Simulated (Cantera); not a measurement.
What does this Cantera script print?

```python
import numpy as np
import cantera as ct

gas_names = """
    C CCL CCL2 CCL3 CCL4 CH CHCL CHCL3 CH2 CH2CL2 CH3 CH3CL CH4 C2 C2CL2 C2CL4 C2CL6 C2H C2HCL
    C2H2,acetylene C2H2,vinylidene C2H3,vinyl C2H4 C2H5 C2H6 C3 C3H3,propargyl C3H4,allene C3H4,propyne
    C3H4,cyclo- C3H5,allyl C3H6,propylene C3H6,cyclo- C3H7,n-propyl C3H7,i-propyl C3H8 C4 C4H2
    C4H4,1,3-cyclo- C4H6,butadiene C4H6,2-butyne C4H6,cyclo- C4H8,1-butene C4H8,cis2-buten
    C4H8,tr2-butene C4H8,isobutene C4H8,cyclo- C4H9,n-butyl C4H9,i-butyl C4H9,s-butyl C4H9,t-butyl
    C4H10,isobutane C4H10,n-butane C5 C5H6,1,3cyclo- C5H8,cyclo- C5H10,1-pentene C5H10,cyclo-
    C5H11,pentyl C5H11,t-pentyl C5H12,n-pentane C5H12,i-pentane CH3C(CH3)2CH3 C6H2 C6H5,phenyl C6H6
    C6H10,cyclo- C6H12,1-hexene C6H12,cyclo- C6H13,n-hexyl C7H7,benzyl C7H8 C7H14,1-heptene
    C7H15,n-heptyl C7H16,n-heptane C8H8,styrene C8H10,ethylbenz C8H16,1-octene C8H17,n-octyl
    C8H18,isooctane C8H18,n-octane C9H19,n-nonyl C10H8,naphthale C10H21,n-decyl C12H9,o-bipheny
    C12H10,bipheny CL CL2 H HCL H2 Si SiC SiC2 SiC4H12 SiCL SiCL2 SiCL3 SiCL4 SiH SiHCL3 SiH2 SiH2CL2
    SiH3 SiH3CL SiH4 Si2 Si2C Si3
""".split()
cond_names = """
    C(gr) C6H6(L) C7H8(L) C8H18(L),n-octa Si(cr) Si(L) SiC(b)
""".split()


def load(file, names, dense=False):
    # The tables refer to 1 bar. Condensed volumes are neglected.
    table = {s.name: s for s in ct.Species.list_from_file(file)}
    out = []
    for n in names:
        d = dict(table[n].input_data)
        d["thermo"] = dict(d["thermo"], **{"reference-pressure": 1e5})
        if dense:
            d["equation-of-state"] = {"model": "constant-volume", "density": "1e6 g/cm^3"}
        out.append(ct.Species.from_dict(d))
    return out


gas = ct.Solution(thermo="ideal-gas", species=load("nasa_gas.yaml", gas_names))
cond = {s.name: ct.Solution(thermo="fixed-stoichiometry", species=[s], name=s.name)
        for s in load("nasa_condensed.yaml", cond_names, dense=True)}
atoms = {
    'CCl4': {'C': 1, 'CL': 4},
    'Si': {'Si': 1},
    'H2': {'H': 2},
}
top_T = {'C(gr)': 4500, 'SiC(b)': 3050}  # K; cautious upper limits of use, not melting points


def equilibrate(T, P, feed):
    n = {}
    for name, mol in feed.items():
        for a, k in atoms[name].items():
            n[a] = n.get(a, 0.0) + k * mol
    gas.TPX = T, P, n
    mass = sum(n.values()) * gas.mean_molecular_weight
    gas.equilibrate("TP")
    valid = [c for c in cond.values() if c.min_temp <= T <= top_T.get(c.name, c.max_temp)]
    mix = ct.Mixture([(gas, mass / gas.mean_molecular_weight)] + [(c, 0.0) for c in valid])
    mix.T, mix.P = T, P
    mix.equilibrate("TP", solver="vcs", rtol=1e-11, max_steps=5000)
    return mix


results = []
feed = {'CCl4': 1, 'Si': 0.057, 'H2': 8.8}  # mol
P = 45000  # Pa
for T in [1900, 2100, 2300, 2500, 2700, 2900, 3100, 3300, 3500]:
    mix = equilibrate(T, P, feed)
    results.append((T, P, feed, dict(zip(mix.species_names, mix.species_moles))))

top = {s: max(r[3][s] / sum(r[3][g] for g in gas_names) for r in results) for s in gas_names}
cols = sorted((s for s in top if top[s] > 1e-05), key=lambda s: -top[s])[:8]
seen = [c for c in cond_names if any(r[3].get(c, 0) > 1e-12 for r in results)]
print("log10 of partial pressures in bar; condensed amounts in mol")
print(f"{'T/K':>10s}" + "".join(f"{s[:9]:>10s}" for s in cols + seen))
for T, P, feed, n in results:
    ng = sum(n[g] for g in gas_names)
    print(f"{T:10.4g}" + "".join(f"{np.log10(max(n[s] / ng * P / 1e5, 1e-99)):10.3f}" for s in cols)
          + "".join(f"{n.get(c, 0):10.4g}" for c in seen))
```

It prints:

```
log10 of partial pressures in bar; condensed amounts in mol
       T/K        H2         H       HCL        CL C2H2,acet       C2H        C3     SiCL2     C(gr)
      1900    -0.544    -3.373    -0.792    -3.743    -3.963    -8.674   -11.685    -2.675    0.9936
      2100    -0.547    -2.780    -0.794    -3.160    -3.387    -7.207    -9.540    -2.650    0.9794
      2300    -0.552    -2.290    -0.800    -2.681    -2.916    -6.000    -7.777    -2.650    0.9401
      2500    -0.564    -1.882    -0.814    -2.282    -2.530    -4.991    -6.304    -2.682    0.8509
      2700    -0.590    -1.540    -0.841    -1.949    -2.217    -4.142    -5.056    -2.801    0.6742
      2900    -0.636    -1.258    -0.890    -1.675    -1.973    -3.424    -3.985    -3.099    0.3565
      3100    -0.706    -1.026    -0.974    -1.462    -1.870    -2.894    -3.178    -3.581         0
      3300    -0.797    -0.836    -1.099    -1.312    -2.022    -2.657    -2.789    -4.106         0
      3500    -0.929    -0.693    -1.271    -1.214    -2.285    -2.551    -2.566    -4.667         0
```

These are equilibrium values from Cantera (NASA tables, ideal gas, pure condensed phases), not measurements of a reactor. The tables' values for SiCl, SiCl3, CCl are old estimates; treat these amounts as uncertain. Gases not in the tables: Si2H6 and higher silanes.
